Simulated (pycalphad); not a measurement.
An equivalent pycalphad script:

```python
from pycalphad import Database, equilibrium, calculate, variables as v
import numpy as np
db = Database('COST507.tdb')
comps = ['MG', 'CU', 'SI', 'VA']
phases = ['BCC_A2', 'CU19SI6_ETA', 'CU33SI7_DELTA', 'CU4SI_EPSILON', 'CU56SI11_GAMMA', 'CUMG2', 'CUMGSI_SIGMA', 'CUMGSI_TAU', 'DIAMOND_A4', 'FCC_A1', 'HCP_A3', 'LAVES_C15', 'LIQUID', 'MG2SI']
eq = equilibrium(db, comps, phases, {v.X('CU'): 0.0063, v.X('SI'): 0.0071, v.T: np.arange(1650, 349, -25), v.P: 101325, v.N: 1}, output=['HM', 'SM'])
```

Source of the numbers: pycalphad with the COST 507 light-alloy database (1999); pressure 1 atm. No gas phase is included, though pure Mg would boil below 1650 K. These are 1990s assessments: newer ones move some temperatures and phases. Phase fractions are per mole of atoms. Diffusion is slow at the low end, where real alloys seldom reach equilibrium.

Results at three of the temperatures:

```
T = 600.00 K, P = 101325 Pa, N = 1 mol of atoms
G = -23195 J/mol, H = 7372 J/mol, S = 50.94 J/(mol K)  (SER reference)
chemical potentials (J/mol): Mg -22659, Cu -50368, Si -73606
phase             fraction      x(Mg)      x(Cu)      x(Si)
HCP_A3              0.9600     0.9999   5.51e-05    1.5e-08
MG2SI               0.0213     0.6667       none     0.3333
CUMG2               0.0187     0.6667     0.3333       none
```

```
T = 575.00 K, P = 101325 Pa, N = 1 mol of atoms
G = -21936 J/mol, H = 6671 J/mol, S = 49.75 J/(mol K)  (SER reference)
chemical potentials (J/mol): Mg -21395, Cu -49153, Si -73050
phase             fraction      x(Mg)      x(Cu)      x(Si)
HCP_A3              0.9599     1.0000   3.51e-05   5.82e-09
MG2SI               0.0213     0.6667       none     0.3333
CUMG2               0.0188     0.6667     0.3333       none
```

```
T = 550.00 K, P = 101325 Pa, N = 1 mol of atoms
G = -20708 J/mol, H = 5978 J/mol, S = 48.52 J/(mol K)  (SER reference)
chemical potentials (J/mol): Mg -20161, Cu -47966, Si -72514
phase             fraction      x(Mg)      x(Cu)      x(Si)
HCP_A3              0.9599     1.0000   2.15e-05   2.07e-09
MG2SI               0.0213     0.6667       none     0.3333
CUMG2               0.0188     0.6667     0.3333       none
```

Changes of the phase set, refined by bisection:

```
T (K)          phases above          phases below
-----  --------------------  --------------------
912.3                liquid          hcp + liquid
902.6          hcp + liquid  hcp + liquid + MG2SI
751.5  hcp + liquid + MG2SI   CUMG2 + hcp + MG2SI
```

Database names, with the compositions (at.%) that they take in these runs: MG2SI: Mg 67 Si 33; CUMG2: Mg 67 Cu 33. HCP_A3 is hcp. An entry "none" or "no" means that the model of the phase leaves that element out.
